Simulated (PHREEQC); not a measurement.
Synthetic water in mmol/kgw, 55 °C, pH 8.52, pe -0.1:

```csv
constituent,mmol/kgw
Na,4.62
K,0.429
Ca,1.36
Mg,3.53
Cl,9.27
S(6),1.79
Alkalinity (meq/kgw),2.07
Ba,0.02
Mn(2),0.107
```

Cl is adjusted to close the charge balance.
Valence states are taken as typed.

The numbers come from PHREEQC with the ion-association model, wateq4f.dat.

Precipitation was switched off in this run.

Q: Predict the ionic strength.

A: ionic strength 0.0186 mol/kgw.

Q: In which forms is Mg present?

A: Mg+2 82 %, MgSO4 15 %, MgCO3 2.1 %, MgHCO3+ 1.0 %, MgOH+ 0.8 % of the Mg.

Examples of supersaturated solids here: Rhodochrosite, Barite. Others may be too. Away from 25 °C the constants follow the database's enthalpies or fits; those with neither stay at their 25 °C values.
